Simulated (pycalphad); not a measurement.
## Effect of Si content in Mg-Al-Cu-Si

Source of the numbers: pycalphad with the COST 507 light-alloy database (1999); pressure 1 atm. The database dates from 1999; later assessments differ in places, in temperatures and in the compounds included. Not assessed as a whole: an extrapolation from subsystems, which can miss ternary compounds. Phase fractions are per mole of atoms. Kinetics are ignored, which matters at the lower temperatures.

```tsv
alloy	liquidus (K)	first solid	solidus (K)	phases at 410 K
Mg-1.275Al-18.14Cu-2.165Si (wt.%)	869	MG2SI	747	hcp 0.72, CUMG2 0.15, MG2SI 0.06, LAVES_C15 0.06
Mg-1.264Al-17.98Cu-8.595Si (wt.%)	1073	MG2SI	747	hcp 0.53, MG2SI 0.25, CUMG2 0.15, LAVES_C15 0.06
Mg-1.257Al-17.88Cu-12.82Si (wt.%)	1156	MG2SI	747	hcp 0.40, MG2SI 0.38, CUMG2 0.15, LAVES_C15 0.06
Mg-1.25Al-17.78Cu-16.99Si (wt.%)	[?]	MG2SI	747	[?]
```

**Question.** Fill in the missing entries.

**Answer.** 
- Mg-1.25Al-17.78Cu-16.99Si (wt.%), liquidus (K): 1217
- Mg-1.25Al-17.78Cu-16.99Si (wt.%), phases at 410 K: MG2SI 0.51, hcp 0.28, CUMG2 0.15, LAVES_C15 0.06

Database names, with the compositions (at.%) that they take in these runs: MG2SI: Mg 67 Si 33; LAVES_C15: Cu 45-47 Mg 33 Al 19-22; CUMG2: Mg 67 Cu 33.
